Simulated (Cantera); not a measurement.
What does this Cantera script print?

```python
import numpy as np
import cantera as ct

gas = ct.Solution("gri30.yaml")
gas.TPX = 1023, 1400000, {'C2H4': 0.021, 'O2': 0.094, 'N2': 1}
inlet = ct.Reservoir(gas, clone=True)

reactor = ct.IdealGasConstPressureReactor(gas, energy="off", clone=False)
exhaust = ct.Reservoir(gas, clone=True)
tau = [0.52, 0.34, 0.22, 0.15, 0.096, 0.063, 0.041, 0.027, 0.018, 0.012, 0.0076][0]
for a, b in ((inlet, reactor), (reactor, exhaust)):
    ct.MassFlowController(a, b, mdot=lambda t: reactor.mass / tau)
net = ct.ReactorNet([reactor])
show = ['C2H4', 'O2', 'CO', 'N2O', 'HCN']

rows = []
print(f"{'tau/s':>10s}{'T/K':>9s}" + "".join(f"{s:>11s}" for s in show))
for tau in [0.52, 0.34, 0.22, 0.15, 0.096, 0.063, 0.041, 0.027, 0.018, 0.012, 0.0076]:
    net.initial_time = 0.0
    net.advance(30 * tau)
    before = gas.X
    net.advance(40 * tau)
    drift = np.max(np.abs(gas.X - before) / (gas.X + 1e-9))
    rows.append([gas.T, *gas[show].X, drift])
    print(f"{tau:10.3e}{gas.T:9.1f}" + "".join(f"{x:11.3e}" for x in gas[show].X))
```

Output:

```
     tau/s      T/K       C2H4         O2         CO        N2O        HCN
 5.200e-01   1023.0  3.873e-04  3.111e-02  4.032e-03  3.020e-07  9.375e-13
 3.400e-01   1023.0  4.968e-04  3.195e-02  4.987e-03  2.390e-07  7.743e-13
 2.200e-01   1023.0  6.434e-04  3.303e-02  6.159e-03  1.859e-07  6.406e-13
 1.500e-01   1023.0  8.102e-04  3.418e-02  7.359e-03  1.479e-07  5.529e-13
 9.600e-02   1023.0  1.063e-03  3.580e-02  8.946e-03  1.121e-07  4.829e-13
 6.300e-02   1023.0  1.376e-03  3.766e-02  1.059e-02  8.559e-08  4.407e-13
 4.100e-02   1023.0  1.792e-03  3.989e-02  1.234e-02  6.440e-08  4.109e-13
 2.700e-02   1023.0  2.318e-03  4.243e-02  1.399e-02  4.838e-08  3.851e-13
 1.800e-02   1023.0  2.970e-03  4.525e-02  1.540e-02  3.632e-08  3.556e-13
 1.200e-02   1023.0  3.797e-03  4.842e-02  1.644e-02  2.697e-08  3.179e-13
 7.600e-03   1023.0  4.980e-03  5.244e-02  1.693e-02  1.900e-08  2.647e-13
```

Detailed kinetics in Cantera: GRI-Mech 3.0 (53 species, 325 reactions). GRI-Mech 3.0 was tuned for natural gas; its chemistry of ethylene as a main component is partial and can be far from experiment. The pressure lies above the range GRI-Mech 3.0 was tuned for (to about 10 atm). The temperature is held fixed by assumption; the heat of reaction is taken as removed at once.
